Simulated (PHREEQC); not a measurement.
PHREEQC input (ion-association model, phreeqc.dat):

```
SOLUTION 1
  temp 25
  units mol/kgw
  pH 7 charge
  P 0.074
  S(6) 0.00062
END
```

Output (species under 1e-10 mol/kgw left out):

```
Initial solution 1.

-----------------------------Solution composition------------------------------

	Elements           Molality       Moles

	P                 7.400e-02   7.400e-02
	S(6)              6.200e-04   6.200e-04

----------------------------Description of solution----------------------------

                                       pH  =   1.709      Charge balance
                                       pe  =   4.000
    Specific Conductance (µS/cm,  25°C)  = 7647
                        Density (g/cm³)  =   1.00111
                               Volume (L)  =   1.00619
                        Activity of water  =   0.998
                 Ionic strength (mol/kgw)  =   2.236e-02
                       Mass of water (kg)  =   1.000e+00
                 Total alkalinity (eq/kg)  =  -7.524e-02
                       Temperature (°C)  =  25.00
                  Electrical balance (eq)  =  -2.584e-13
 Percent error, 100*(Cat-|An|)/(Cat+|An|)  =  -0.00
                               Iterations  =   9
                                  Total H  = 1.112357e+02
                                  Total O  = 5.580470e+01

----------------------------Distribution of species----------------------------

                                               Log       Log       Log    mole V
   Species          Molality    Activity  Molality  Activity     Gamma  cm³/mol

   H+              2.208e-02   1.955e-02    -1.656    -1.709    -0.053      0.00
   H2O             5.551e+01   9.984e-01     1.744    -0.001     0.000     18.07
P             7.400e-02
   H3PO4           5.281e-02   5.309e-02    -1.277    -1.275     0.002     47.41
   H2PO4-          2.119e-02   1.844e-02    -1.674    -1.734    -0.060     33.34
   HPO4-2          1.029e-07   5.856e-08    -6.987    -7.232    -0.245      7.15
S(6)          6.200e-04
   HSO4-           3.441e-04   2.977e-04    -3.463    -3.526    -0.063     40.39
   SO4-2           2.759e-04   1.566e-04    -3.559    -3.805    -0.246     14.96

------------------------------Saturation indices-------------------------------

  Phase               SI** log IAP   log K(298 K,   1 atm)

  H2(g)           -11.47    -14.57   -3.10  H2
  H2O(g)           -1.50     -0.00    1.50  H2O
  O2(g)           -60.35    -63.25   -2.89  O2

**For a gas, SI = log10(fugacity). Fugacity = pressure * phi / 1 atm.
  For ideal gases, phi = 1.
```

This is a speciation only: nothing precipitates in the calculation. Rows of some solids may be left out of the saturation table. The pe isn't typed and stays at its default of 4, so the indices of metals, sulfur and redox gases mean little.
